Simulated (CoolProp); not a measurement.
The fluid at 293.15 K and 24 MPa (liquid) is heated at constant pressure to 314.9 K. The same conditions are run with several fluids, on thermodynamics alone (safety and materials aside).

Computed with CoolProp (reference Helmholtz-energy equation of state of each fluid (CHF3 (R23): Penoncello 2003; R1224YDZ: Akasaka 2023; n-hexane: Thol 2019; cyclopropane: Polt 1992; 1,2-dichloroethane: Thol 2015)). The equations of Platzer and Polt are older, rougher fits.

Problem. Rank CHF3 (R23), R1224YDZ, n-hexane, cyclopropane, 1,2-dichloroethane by heat (kJ/kg), highest first.

Solution. n-hexane (49.0), cyclopropane (46.3), CHF3 (R23) (30.0), 1,2-dichloroethane (28.0), R1224YDZ (24.2)

| fluid | final phase | final density (kg/m³) |
|---|---|---|
| CHF3 (R23) | supercritical | 1050 |
| R1224YDZ | liquid | 1390 |
| n-hexane | liquid | 665 |
| cyclopropane | liquid | 639 |
| 1,2-dichloroethane | liquid | 1250 |
